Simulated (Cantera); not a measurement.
Cantera run:

```python
import numpy as np
import cantera as ct

gas_names = """
    C CF CF2 CF3 CF4 CH CHF3 CH2 CH2F2 CH3 CH3F CH4 C2 C2F2 C2F4 C2H C2HF C2H2,acetylene C2H2,vinylidene
    C2H3,vinyl C2H4 C2H5 C2H6 C3 C3H3,propargyl C3H4,allene C3H4,propyne C3H4,cyclo- C3H5,allyl
    C3H6,propylene C3H6,cyclo- C3H7,n-propyl C3H7,i-propyl C3H8 C4 C4H2 C4H4,1,3-cyclo- C4H6,butadiene
    C4H6,2-butyne C4H6,cyclo- C4H8,1-butene C4H8,cis2-buten C4H8,tr2-butene C4H8,isobutene C4H8,cyclo-
    C4H9,n-butyl C4H9,i-butyl C4H9,s-butyl C4H9,t-butyl C4H10,isobutane C4H10,n-butane C5 C5H6,1,3cyclo-
    C5H8,cyclo- C5H10,1-pentene C5H10,cyclo- C5H11,pentyl C5H11,t-pentyl C5H12,n-pentane C5H12,i-pentane
    CH3C(CH3)2CH3 C6H2 C6H5,phenyl C6H6 C6H10,cyclo- C6H12,1-hexene C6H12,cyclo- C6H13,n-hexyl
    C7H7,benzyl C7H8 C7H14,1-heptene C7H15,n-heptyl C7H16,n-heptane C8H8,styrene C8H10,ethylbenz
    C8H16,1-octene C8H17,n-octyl C8H18,isooctane C8H18,n-octane C9H19,n-nonyl C10H8,naphthale
    C10H21,n-decyl C12H9,o-bipheny C12H10,bipheny F F2 H HF H2 H2F2 H3F3 H4F4 H5F5 H6F6 H7F7 Si SiC SiC2
    SiC4H12 SiF SiF2 SiF3 SiF4 SiH SiHF3 SiH2 SiH2F2 SiH3 SiH3F SiH4 Si2 Si2C Si3
""".split()
cond_names = """
    C(gr) C6H6(L) C7H8(L) C8H18(L),n-octa Si(cr) Si(L) SiC(b)
""".split()


def load(file, names, dense=False):
    # The tables refer to 1 bar. Condensed volumes are neglected.
    table = {s.name: s for s in ct.Species.list_from_file(file)}
    out = []
    for n in names:
        d = dict(table[n].input_data)
        d["thermo"] = dict(d["thermo"], **{"reference-pressure": 1e5})
        if dense:
            d["equation-of-state"] = {"model": "constant-volume", "density": "1e6 g/cm^3"}
        out.append(ct.Species.from_dict(d))
    return out


gas = ct.Solution(thermo="ideal-gas", species=load("nasa_gas.yaml", gas_names))
cond = {s.name: ct.Solution(thermo="fixed-stoichiometry", species=[s], name=s.name)
        for s in load("nasa_condensed.yaml", cond_names, dense=True)}
atoms = {
    'CHF3': {'C': 1, 'H': 1, 'F': 3},
    'Si': {'Si': 1},
}
top_T = {'C(gr)': 4500, 'SiC(b)': 3050}  # K; cautious upper limits of use, not melting points


def equilibrate(T, P, feed):
    n = {}
    for name, mol in feed.items():
        for a, k in atoms[name].items():
            n[a] = n.get(a, 0.0) + k * mol
    gas.TPX = T, P, n
    mass = sum(n.values()) * gas.mean_molecular_weight
    gas.equilibrate("TP")
    valid = [c for c in cond.values() if c.min_temp <= T <= top_T.get(c.name, c.max_temp)]
    mix = ct.Mixture([(gas, mass / gas.mean_molecular_weight)] + [(c, 0.0) for c in valid])
    mix.T, mix.P = T, P
    mix.equilibrate("TP", solver="vcs", rtol=1e-11, max_steps=5000)
    return mix


results = []
feed = {'CHF3': 1, 'Si': 0.39}  # mol
T = 1575  # K
P = 960  # Pa
mix = equilibrate(T, P, feed)
results.append((T, P, feed, dict(zip(mix.species_names, mix.species_moles))))
x = sorted(zip(gas.X, gas.species_names), reverse=True)
print(f"T = {T:g} K  P = {P:g} Pa  gas = {mix.phase_moles(0):.4g} mol")
print("   x: " + "  ".join(f"{s} {v:.3e}" for v, s in x if v > 0.0001))
print("   condensed (mol): " + ("  ".join(f"{mix.phase(i).name} {mix.phase_moles(i):.4g}"
      for i in range(1, mix.n_phases) if mix.phase_moles(i) > 1e-12) or "none"))
```

It prints:

```
T = 1575 K  P = 960 Pa  gas = 1.5 mol
   x: HF 6.665e-01  SiF4 2.599e-01  CF4 7.309e-02  CF2 3.422e-04  F 1.120e-04
   condensed (mol): C(gr) 0.8898
```

Cantera equilibrium calculation (NASA polynomials, part measured and part estimated; ideal gas, pure solids and liquids). Gases not in the tables: C2F6 and larger saturated fluorocarbons.
